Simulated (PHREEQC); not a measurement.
## Brackish or sea water: speciation

Model water analysis in mg/L, 20 °C, pH 7.51, pe 11.3:

```csv
constituent,mg/L
Na,2390
K,177
Ca,449
Mg,97.9
Cl,3600
S(6) as SO4,1670
Alkalinity as HCO3,0.259
Cd,72.1
Ba,2.75
```

Valence states are taken as typed.

Model: ion-association model, phreeqc.dat, run in PHREEQC.

Each row changes one thing in this solution. No solid was allowed to form.

| case | ionic strength (mol/kgw) | CdOHCl (mol/kgw) | HCO3- (mol/kgw) | MgOH+ (mol/kgw) | CdOH+ (mol/kgw) | CO2 (mol/kgw) | SI of Gypsum (CaSO4:2H2O) | SI of Otavite (CdCO3) |
|---|---|---|---|---|---|---|---|---|
| as made | 0.155 | 3.32e-6 | 4.30e-7 | 1.10e-7 | 9.92e-8 | 2.37e-8 | -0.32 | -1.64 |
| temperature from 20 to 15 °C at the same typed pH | 0.156 | 2.98e-6 | 9.01e-7 | 7.02e-8 | 6.83e-8 | (withheld) | -0.30 | (withheld) |
| pH from 7.51 to 7.21 at the same alkalinity | 0.155 | 1.67e-6 | 2.23e-6 | 5.49e-8 | 4.98e-8 | 2.45e-7 | -0.32 | -1.22 |
| pH from 7.51 to 6.51 at the same alkalinity | 0.155 | 3.34e-7 | 4.07e-6 | 1.10e-8 | 9.97e-9 | 2.24e-6 | -0.32 | -1.66 |

Problem. What belongs in the gaps?

Solution. 
- temperature from 20 to 15 °C at the same typed pH, CO2 (mol/kgw): 5.40e-8
- temperature from 20 to 15 °C at the same typed pH, SI of Otavite (CdCO3): -1.36

Some of these states are supersaturated (in Barite, for instance).
